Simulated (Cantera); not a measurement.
Cantera with NASA thermochemical tables; ideal gases at 1 bar, condensed phases pure. Values are per mole of reaction as written; species without (g) are pure solids or liquids, kept so even where they would boil at 1 bar.

2 BaO + N(g) ⇌ NO2(g) + 2 Ba, with ΔH° = 657.7 kJ and ΔS° = 67.3 J/K at 300 K.

Q: How far is the shortcut ΔG° ≈ ΔH°(300 K) − T·ΔS°(300 K) from the full temperature-dependent value at 625, 725, 825, 925, 1025, 1125, 1225, 1325, 1425, 1525, 1625 K?

A: 
| T (K) | shortcut (kJ) | full (kJ) | difference (kJ) | difference in log10 K | condensed phases |
|---|---|---|---|---|---|
| 625 | 615.7 | 618.4 | -2.7 | 0.23 | BaO(s), Ba(s) |
| 725 | 608.9 | 613.1 | -4.2 | 0.30 | BaO(s), Ba(s) |
| 825 | 602.2 | 608.0 | -5.8 | 0.37 | BaO(s), Ba(s) |
| 925 | 595.5 | 603.0 | -7.5 | 0.43 | BaO(s), Ba(s) |
| 1025 | 588.7 | 597.7 | -8.9 | 0.45 | BaO(s), Ba(l) |
| 1125 | 582.0 | 591.1 | -9.1 | 0.42 | BaO(s), Ba(l) |
| 1225 | 575.3 | 584.7 | -9.4 | 0.40 | BaO(s), Ba(l) |
| 1325 | 568.5 | 578.2 | -9.7 | 0.38 | BaO(s), Ba(l) |
| 1425 | 561.8 | 571.8 | -10.0 | 0.37 | BaO(s), Ba(l) |
| 1525 | 555.1 | 565.4 | -10.4 | 0.35 | BaO(s), Ba(l) |
| 1625 | 548.4 | 559.1 | -10.8 | 0.35 | BaO(s), Ba(l) |
The shortcut ignores heat capacities and the phase changes listed.
